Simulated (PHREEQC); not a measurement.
# Acid mine or pickling water: speciation

Model water analysis in mg/kgw, 45 °C, pH 4.09, pe 10.9: Na 7.6; K 149; Ca 449; Mg 138; Cl 247; S(6) as SO4 1460; Fe(3) 1.14; Zn 2.66; Ba 1.76.

Valence states are taken as typed.

Model: ion-association model, phreeqc.dat, run in PHREEQC.

```json
{
  "ionic_strength": "0.0466 mol/kgw",
  "specific_conductance": "4260 µS/cm",
  "total_alkalinity": "-0.169 meq/kg",
  "charge_balance_error": "1.6 %"
}
```

```tsv
species	molality	activity	log γ
SO4-2	0.00927	0.00425	-0.338
Ca+2	0.00798	0.00374	-0.329
Cl-	0.00697	0.00566	-0.090
K+	0.00366	0.00297	-0.091
CaSO4	0.00322	0.00326	0.005
Mg+2	0.00321	0.00154	-0.319
MgSO4	0.00246	0.00249	0.005
Na+	0.000323	0.000266	-0.085
KSO4-	0.000149	0.000123	-0.082
H+	9.54e-5	8.13e-5	-0.069
HSO4-	6.55e-5	5.37e-5	-0.087
Zn+2	2.58e-5	1.19e-5	-0.337
Fe(OH)2+	1.62e-5	1.34e-5	-0.082
ZnSO4	1.35e-5	1.37e-5	0.005
NaSO4-	7.71e-6	6.37e-6	-0.082
```

This is a speciation only: nothing precipitates in the calculation. The solution is supersaturated, for example in Barite, Jarosite-K, so a real one may precipitate; this is no full list. Species that the database lacks are ignored. Away from 25 °C the constants follow the database's enthalpies or fits; those with neither stay at their 25 °C values.
